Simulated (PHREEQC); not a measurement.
**Spent oxide etchant (model solution)**

Solution (25 °C): 0.0052 mol/kgw HF, 0.068 mol/kgw H2SiF6, 0.00036 mol/kgw H3PO4 and 0.00051 mol/kgw HNO3. Closed to the air; pH follows from the charge balance.

Equilibrium calculation in PHREEQC: ion-association model, phreeqc.dat.

Problem. Give the saturation index SI = log(IAP/K) of Chalcedony (SiO2), Quartz (SiO2), SiO2(a) (SiO2), before anything precipitates. Which could form?

Solution. Chalcedony +0.53; Quartz +0.96; SiO2(a) -0.31. Supersaturated: Chalcedony, Quartz. (pH 0.97.)

SiF6-2 is the database's only silicon fluoride.
